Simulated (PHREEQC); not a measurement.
PHREEQC input (Pitzer model, pitzer.dat):

```
SOLUTION 1
  temp 20
  units mol/kgw
  pH 7 charge
  Cl 2.3
  K 2.3
  S(6) 1.4
  Mg 1.4
END
```

Output (species under 1e-08 mol/kgw left out):

```
Initial solution 1.

-----------------------------Solution composition------------------------------

	Elements           Molality       Moles

	Cl                2.300e+00   2.300e+00
	K                 2.300e+00   2.300e+00
	Mg                1.400e+00   1.400e+00
	S(6)              1.400e+00   1.400e+00

----------------------------Description of solution----------------------------

                                       pH  =   6.167      Charge balance
                                       pe  =   4.000
    Specific Conductance (µS/cm,  20°C)  = 109405
                        Density (g/cm³)  =   1.22552
                               Volume (L)  =   1.09340
                        Activity of water  =   0.879
                 Ionic strength (mol/kgw)  =   7.900e+00
                       Mass of water (kg)  =   1.000e+00
                 Total alkalinity (eq/kg)  =   1.828e-14
                       Temperature (°C)  =  20.00
                  Electrical balance (eq)  =  -4.813e-09
 Percent error, 100*(Cat-|An|)/(Cat+|An|)  =  -0.00
                               Iterations  =  12
                         Gamma iterations  =   5
                      Osmotic coefficient  =   0.96929
                         Density of water  =   0.99820
                                  Total H  = 1.110124e+02
                                  Total O  = 6.110622e+01

----------------------------Distribution of species----------------------------

                                                    MacInnes  MacInnes
                                MacInnes       Log       Log       Log    mole V
   Species          Molality    Activity  Molality  Activity     Gamma  cm³/mol

   H+              2.053e-07   6.814e-07    -6.688    -6.167     0.521      0.00
   OH-             4.906e-08   8.828e-09    -7.309    -8.054    -0.745      6.79
   H2O             5.551e+01   8.788e-01     1.744    -0.056     0.000     18.05
Cl            2.300e+00
   Cl-             2.300e+00   1.500e+00     0.362     0.176    -0.186     20.24
K             2.300e+00
   K+              2.300e+00   1.349e+00     0.362     0.130    -0.232     13.01
Mg            1.400e+00
   Mg+2            1.400e+00   6.178e-01     0.146    -0.209    -0.355    -16.89
   MgOH+           1.697e-06   7.935e-07    -5.770    -6.100    -0.330     (0)
S(6)          1.400e+00
   SO4-2           1.400e+00   1.429e-02     0.146    -1.845    -1.991     27.69
   HSO4-           1.541e-06   8.084e-07    -5.812    -6.092    -0.280     41.86

------------------------------Saturation indices-------------------------------

  Phase               SI** log IAP   log K(293 K,   1 atm)

  Arcanite          0.36     -1.59   -1.95  K2SO4
  Bischofite       -4.85     -0.19    4.65  MgCl2:6H2O
  Brucite          -5.38    -16.32  -10.94  Mg(OH)2
  Carnallite       -4.29      0.11    4.40  KMgCl3:6H2O
  Epsomite         -0.56     -2.45   -1.89  MgSO4:7H2O
  H2O(g)           -1.69     -0.06    1.63  H2O
  Hexahydrite      -0.84     -2.39   -1.55  MgSO4:6H2O
  Kainite          -1.72     -1.92   -0.19  KMgClSO4:3H2O
  Kieserite        -1.93     -2.11   -0.18  MgSO4:H2O
  Leonhardite      -1.39     -2.28   -0.89  MgSO4:4H2O
  Leonite           0.12     -3.86   -3.98  K2Mg(SO4)2:4H2O
  MgCl2_2H2O      -14.95      0.03   14.98  MgCl2:2H2O
  MgCl2_4H2O       -7.16     -0.08    7.08  MgCl2:4H2O
  Misenite        -38.07    -48.87  -10.81  K8H6(SO4)7
  Pentahydrite     -1.05     -2.33   -1.28  MgSO4:5H2O
  Schoenite         0.35     -3.98   -4.33  K2Mg(SO4)2:6H2O
  Sylvite          -0.54      0.31    0.84  KCl

**For a gas, SI = log10(fugacity). Fugacity = pressure * phi / 1 atm.
  For ideal gases, phi = 1.
```

This is a speciation only: nothing precipitates in the calculation. Examples of supersaturated solids here: Arcanite, Schoenite. Others may be too. Rows of some solids may be left out of the saturation table. The pe isn't typed and stays at its default of 4, so the indices of metals, sulfur and redox gases mean little.
